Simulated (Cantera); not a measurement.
**Dilute partial oxidation**

A perfectly stirred reactor is fed with 0.565 % CH4, 0.248 % O2, 99.2 % N2, equivalence ratio 4.6, at 6.40 bar; it is held at 1500 K, and followed from long to short residence time.

Computed with Cantera and GRI-Mech 3.0 (53 species, 325 reactions).

| τ (s) | x CH4 | x O2 | x NO | x CH2O | x H2O2 | x CH2 | x NO2 |
|---|---|---|---|---|---|---|---|
| 8.5 | 0.00118 | 1.32e-5 | 1.82e-9 | 4.67e-8 | 6.74e-12 | 4.69e-10 | <1e-12 |
| 4.2 | 0.00147 | 2.68e-5 | 2.56e-9 | 1.03e-7 | 1.25e-11 | 8.01e-10 | <1e-12 |
| 2.0 | 0.00179 | 5.50e-5 | 3.58e-9 | 2.35e-7 | 2.30e-11 | 1.39e-9 | <1e-12 |
| 1.0 | 0.00209 | 0.000103 | 4.63e-9 | 4.92e-7 | 3.93e-11 | 2.23e-9 | 2.06e-12 |
| 0.49 | 0.00239 | 0.000189 | 5.60e-9 | 1.00e-6 | 6.56e-11 | 3.37e-9 | 4.20e-12 |
| 0.24 | 0.00269 | 0.000331 | 6.15e-9 | 1.95e-6 | 1.06e-10 | 4.64e-9 | 7.42e-12 |
| 0.12 | 0.00299 | 0.000550 | 5.99e-9 | 3.57e-6 | 1.63e-10 | 5.73e-9 | 1.10e-11 |
| 0.058 | 0.00338 | 0.000901 | 4.79e-9 | 6.43e-6 | 2.41e-10 | 6.35e-9 | 1.34e-11 |
| 0.028 | 0.00392 | 0.00141 | 2.55e-9 | 1.09e-5 | 3.12e-10 | 5.72e-9 | 1.05e-11 |
| 0.014 | 0.00463 | 0.00199 | 5.97e-10 | 1.58e-5 | 2.95e-10 | 3.37e-9 | 3.38e-12 |
| 0.0068 | 0.00526 | 0.00234 | 5.25e-11 | 1.64e-5 | 1.93e-10 | 1.20e-9 | <1e-12 |
x: mole fraction; the columns are a selection and need not sum to one.
